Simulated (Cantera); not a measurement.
What does this Cantera script print?

```python
import numpy as np
import cantera as ct

gas_names = """
    Electron C C+ C- CCL CCLF3 CCL2 CCL2F2 CCL3 CCL3F CCL4 CF CF+ CF2 CF2+ CF3 CF3+ CF4 CH CH+ CHCL
    CHCLF2 CHCL2F CHCL3 CHF3 CH2 CH2CLF CH2CL2 CH2F2 CH3 CH3CL CH3F CH4 C2 C2+ C2- C2CL2 C2CL4 C2CL6
    C2F2 C2F4 C2H C2HCL C2HF C2H2,acetylene C2H2,vinylidene C2H3,vinyl C2H4 C2H5 C2H6 C3 C3H3,propargyl
    C3H4,allene C3H4,propyne C3H4,cyclo- C3H5,allyl C3H6,propylene C3H6,cyclo- C3H7,n-propyl
    C3H7,i-propyl C3H8 C4 C4H2 C4H4,1,3-cyclo- C4H6,butadiene C4H6,2-butyne C4H6,cyclo- C4H8,1-butene
    C4H8,cis2-buten C4H8,tr2-butene C4H8,isobutene C4H8,cyclo- C4H9,n-butyl C4H9,i-butyl C4H9,s-butyl
    C4H9,t-butyl C4H10,isobutane C4H10,n-butane C5 C5H6,1,3cyclo- C5H8,cyclo- C5H10,1-pentene
    C5H10,cyclo- C5H11,pentyl C5H11,t-pentyl C5H12,n-pentane C5H12,i-pentane CH3C(CH3)2CH3 C6H2
    C6H5,phenyl C6H6 C6H10,cyclo- C6H12,1-hexene C6H12,cyclo- C6H13,n-hexyl C7H7,benzyl C7H8
    C7H14,1-heptene C7H15,n-heptyl C7H16,n-heptane C8H8,styrene C8H10,ethylbenz C8H16,1-octene
    C8H17,n-octyl C8H18,isooctane C8H18,n-octane C9H19,n-nonyl C10H8,naphthale C10H21,n-decyl
    C12H9,o-bipheny C12H10,bipheny CL CL+ CL- CLF CLF3 CL2 F F+ F- F2 H H+ H- HCL HF H2 H2+ H2- H2F2
    H3F3 H4F4 H5F5 H6F6 H7F7
""".split()
cond_names = """
    C(gr) C6H6(L) C7H8(L) C8H18(L),n-octa
""".split()


def load(file, names, dense=False):
    # The tables refer to 1 bar. Condensed volumes are neglected.
    table = {s.name: s for s in ct.Species.list_from_file(file)}
    out = []
    for n in names:
        d = dict(table[n].input_data)
        d["thermo"] = dict(d["thermo"], **{"reference-pressure": 1e5})
        if dense:
            d["equation-of-state"] = {"model": "constant-volume", "density": "1e6 g/cm^3"}
        out.append(ct.Species.from_dict(d))
    return out


gas = ct.Solution(thermo="ideal-gas", species=load("nasa_gas.yaml", gas_names))
cond = {s.name: ct.Solution(thermo="fixed-stoichiometry", species=[s], name=s.name)
        for s in load("nasa_condensed.yaml", cond_names, dense=True)}
atoms = {
    'CHF3': {'C': 1, 'H': 1, 'F': 3},
    'HCl': {'H': 1, 'CL': 1},
    'H2': {'H': 2},
}
top_T = {'C(gr)': 4500}  # K; cautious upper limits of use, not melting points


def equilibrate(T, P, feed):
    n = {}
    for name, mol in feed.items():
        for a, k in atoms[name].items():
            n[a] = n.get(a, 0.0) + k * mol
    gas.TPX = T, P, n
    mass = sum(n.values()) * gas.mean_molecular_weight
    gas.equilibrate("TP")
    valid = [c for c in cond.values() if c.min_temp <= T <= top_T.get(c.name, c.max_temp)]
    mix = ct.Mixture([(gas, mass / gas.mean_molecular_weight)] + [(c, 0.0) for c in valid])
    mix.T, mix.P = T, P
    mix.equilibrate("TP", solver="vcs", rtol=1e-11, max_steps=5000)
    return mix


results = []
feed = {'CHF3': 1, 'HCl': 0.087, 'H2': 15}  # mol
P = 1900  # Pa
for T in [3000, 3250, 3500, 3750, 4000, 4250, 4500, 4750, 5000]:
    mix = equilibrate(T, P, feed)
    results.append((T, P, feed, dict(zip(mix.species_names, mix.species_moles))))
    x = sorted(zip(gas.X, gas.species_names), reverse=True)
    print(f"T = {T:g} K  P = {P:g} Pa  gas = {mix.phase_moles(0):.4g} mol")
    print("   x: " + "  ".join(f"{s} {v:.3e}" for v, s in x if v > 0.001))
    print("   condensed (mol): " + ("  ".join(f"{mix.phase(i).name} {mix.phase_moles(i):.4g}"
          for i in range(1, mix.n_phases) if mix.phase_moles(i) > 1e-12) or "none"))
```

Result:

```
T = 3000 K  P = 1900 Pa  gas = 24.64 mol
   x: H 5.905e-01  H2 2.657e-01  HF 1.200e-01  C2H2,acetylene 7.599e-03  C3 5.118e-03  C2H 2.902e-03  CL 2.126e-03  C 1.809e-03  F 1.650e-03  HCL 1.405e-03
   condensed (mol): none
T = 3250 K  P = 1900 Pa  gas = 28.65 mol
   x: H 7.659e-01  H2 1.081e-01  HF 9.784e-02  C 7.332e-03  F 6.518e-03  C3 5.487e-03  CL 2.509e-03  C2H 2.084e-03  C2 1.911e-03  C2H2,acetylene 1.233e-03
   condensed (mol): none
T = 3500 K  P = 1900 Pa  gas = 31.36 mol
   x: H 8.397e-01  HF 7.335e-02  H2 3.842e-02  F 2.161e-02  C 1.790e-02  CL 2.595e-03  C3 2.310e-03  C2 2.260e-03
   condensed (mol): none
T = 3750 K  P = 1900 Pa  gas = 33.21 mol
   x: H 8.653e-01  F 4.752e-02  HF 4.221e-02  C 2.587e-02  H2 1.416e-02  CL 2.556e-03  C2 1.161e-03
   condensed (mol): none
T = 4000 K  P = 1900 Pa  gas = 34.31 mol
   x: H 8.759e-01  F 6.858e-02  C 2.789e-02  HF 1.855e-02  H2 5.737e-03  CL 2.510e-03
   condensed (mol): none
T = 4250 K  P = 1900 Pa  gas = 34.82 mol
   x: H 8.803e-01  F 7.864e-02  C 2.827e-02  HF 7.391e-03  H2 2.554e-03  CL 2.488e-03
   condensed (mol): none
T = 4500 K  P = 1900 Pa  gas = 35.02 mol
   x: H 8.822e-01  F 8.258e-02  C 2.836e-02  HF 3.021e-03  CL 2.479e-03  H2 1.237e-03
   condensed (mol): none
T = 4750 K  P = 1900 Pa  gas = 35.1 mol
   x: H 8.829e-01  F 8.411e-02  C 2.837e-02  CL 2.475e-03  HF 1.320e-03
   condensed (mol): none
T = 5000 K  P = 1900 Pa  gas = 35.14 mol
   x: H 8.833e-01  F 8.474e-02  C 2.835e-02  CL 2.474e-03
   condensed (mol): none
```

These are equilibrium values from Cantera (NASA tables, ideal gas, pure condensed phases), not measurements of a reactor.
